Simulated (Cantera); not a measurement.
Predominance diagram of Li at 777 °C against the partial pressures of O2 and H2O (log10, bar). Cantera with NASA thermochemical tables; ideal gases at 1 bar, condensed phases pure. Candidates: Li(l), LiH(l), LiOH(l), Li2O(s). Only these pure phases compete in this equilibrium. Not in the tables: the peroxide.

Which phase is stable at these pairs, and which metal-bearing vapour leads over it? (-6.2, -12.5); (0, -8.8); (-1.6, -6.2); (-5.4, -10); (-11.7, -7.5); (-0.8, -15); (-12.4, -15)


```csv
log p(O2),log p(H2O),phase,chief vapour,log p (bar)
-6.2,-12.5,Li2O(s),LiOH,-10.5
0,-8.8,Li2O(s),LiOH,-8.6
-1.6,-6.2,Li2O(s),LiOH,-7.3
-5.4,-10,Li2O(s),LiOH,-9.2
-11.7,-7.5,Li2O(s),LiOH,-8.0
-0.8,-15,Li2O(s),Li2O2,-11.3
-12.4,-15,Li2O(s),Li,-10.9
```
